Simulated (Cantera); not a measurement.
An adiabatic, constant-pressure homogeneous reactor starts with C2H4 : O2 : N2 = 1 : 2.73 : 10.3 (molar parts), equivalence ratio 1.1, at 1000 K and 10.0 bar. Integrator tolerance rtol = 1e-08.

Computed with Cantera and GRI-Mech 3.0 (53 species, 325 reactions). GRI-Mech 3.0 was tuned for natural gas; its chemistry of ethylene as a main component is partial and can be far from experiment.

```
quantity                                                            before                                    after
---------------------------------  ---------------------------------------  ---------------------------------------
time of steepest temperature rise                                  78.0 ms                                  0.234 s
temperature at 0.700 s                                              2800 K                                   2685 K
equilibrium temperature                                             2800 K                                   2685 K
x(C2H4) at 0.700 s                   <1e-12 (gas-phase equilibrium <1e-12)    <1e-12 (gas-phase equilibrium <1e-12)
x(O2) at 0.700 s                   0.00671 (gas-phase equilibrium 0.00671)    0.0108 (gas-phase equilibrium 0.0108)
x(H2) at 0.700 s                     0.0103 (gas-phase equilibrium 0.0103)    0.0129 (gas-phase equilibrium 0.0129)
x(NO2) at 0.700 s                  2.37e-6 (gas-phase equilibrium 2.37e-6)  1.33e-6 (gas-phase equilibrium 1.33e-6)
x(H2O2) at 0.700 s                 3.95e-7 (gas-phase equilibrium 3.95e-7)  1.44e-7 (gas-phase equilibrium 1.44e-7)
x(CH2CO) at 0.700 s                  <1e-12 (gas-phase equilibrium <1e-12)    <1e-12 (gas-phase equilibrium <1e-12)
x(N2O) at 0.700 s                  1.05e-6 (gas-phase equilibrium 1.05e-6)  4.15e-7 (gas-phase equilibrium 4.15e-7)
```

Problem. Name the change that produced these shifts.
A) constant volume in place of constant pressure
B) pressure from 10.0 bar to 1.40 bar
C) pressure from 10.0 bar to 3.00 bar
D) initial temperature 1000 to 1400 K

Solution. B, pressure from 10.0 bar to 1.40 bar
